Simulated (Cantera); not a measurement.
A closed system holds: 1 mol SiC, 0.58 mol CO2, 5.4 mol N2, at 1.70 Pa.

These are equilibrium values from Cantera (NASA tables, ideal gas, pure condensed phases), not measurements of a reactor. Candidate condensed phases: C, Si, SiC, SiO2, Si2N2O, Si3N4; 34 gas species. N2 is the only nitrogen source here; it is nearly inert below about 1500 K, so the nitride shown seldom forms there in practice. Mutual solubility and eutectic melting of coexisting phases are not modelled. The tables' values for SiN are old estimates; treat these amounts as uncertain. Rates play no part.

log p: log10 of the partial pressure in bar; n: condensed amount in mol.

```csv
T (K),log p N2,log p CO,log p Si,log p SiO,log p SiC2,log p Si2C,n C(graphite),n Si2N2O(s),n SiC(s)
1100,-4.82,-5.70,<-16,-11.20,<-16,<-16,0.920,0.500,0
1175,-4.82,-5.70,-15.88,-9.93,<-16,<-16,0.920,0.500,0
1250,-4.84,-5.57,-13.67,-8.71,<-16,<-16,0,0.193,0.614
1325,-4.84,-5.58,-11.90,-7.46,(withheld),-15.40,0,0.185,0.618
1400,-4.85,-5.62,-10.32,-6.35,(withheld),-13.51,0,0.0817,0.669
1475,-4.85,-5.65,-9.28,-6.12,(withheld),-12.19,0,0,0.710
1550,-4.85,-5.65,-8.46,-6.13,(withheld),-11.12,0,0,0.709
1625,-4.85,-5.65,-7.72,-6.13,(withheld),-10.15,0,0,0.706
1700,-4.86,-5.64,-7.06,-6.15,(withheld),-9.28,0,0,0.693
1775,-4.86,-5.62,-6.49,-6.24,(withheld),-8.52,0,0,0.645
1850,-4.88,-5.59,-6.08,-6.53,(withheld),-7.95,0,0,0.535
1925,-4.89,-5.57,-5.90,-7.19,(withheld),-7.61,0,0,0.426
2000,-4.91,-5.59,-5.69,-7.68,(withheld),-7.32,0.332,0,0
2075,-4.92,-5.58,-5.68,-8.09,(withheld),-7.66,0.304,0,0
```

Problem. Fill in the missing entries.

Solution. 
- 1325, log p SiC2: -16.59
- 1400, log p SiC2: -15.64
- 1475, log p SiC2: -14.41
- 1550, log p SiC2: -13.18
- 1625, log p SiC2: -12.07
- 1700, log p SiC2: -11.04
- 1775, log p SiC2: -10.06
- 1850, log p SiC2: -9.05
- 1925, log p SiC2: -7.93
- 2000, log p SiC2: -7.07
- 2075, log p SiC2: -6.92
